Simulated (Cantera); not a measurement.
Charge: 1 mol Ti(NMe₂)₄, 53 mol H₂, equilibrated at 0.0110 bar.

Cantera equilibrium calculation (NASA polynomials, part measured and part estimated; ideal gas, pure solids and liquids). Candidate condensed phases: C, C₆H₆, C₇H₈, C₈H₁₈, Ti, TiC, TiN; 93 gas species. The feed counts by its element totals alone. TiN: taken at fixed stoichiometry. Rates play no part.

Question: At 727 °C, list the 3 most abundant gas species with their mole fractions, and the condensed phases.

Answer: H₂ 0.976, N₂ 0.0226, CH₄ 0.00100. Condensed: C(graphite) + TiN(s).
